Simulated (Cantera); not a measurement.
Standard-state values (1 bar) from the NASA 1993 polynomials, evaluated with Cantera. Values are per mole of reaction as written; species without (g) are pure solids or liquids, kept so even where they would boil at 1 bar.

**Question.** Between 2150 and 2750 K, where is each reaction favourable under standard conditions?
- SO3(g) + 2 Na(g) + O(g) = Na2SO4
- SO2(g) + Na2O = O3(g) + Na2S

**Answer.** 
- SO3(g) + 2 Na(g) + O(g) = Na2SO4: ΔG° is -373 kJ at 2150 K and -111 kJ at 2750 K; it stays negative (K > 1). ΔH° is -1295 kJ and ΔS° -430 J/K at 2750 K.
- SO2(g) + Na2O = O3(g) + Na2S: ΔG° is 469 kJ at 2150 K and 470 kJ at 2750 K; it stays positive (K < 1). ΔH° is 470 kJ and ΔS° 0 J/K at 2750 K.
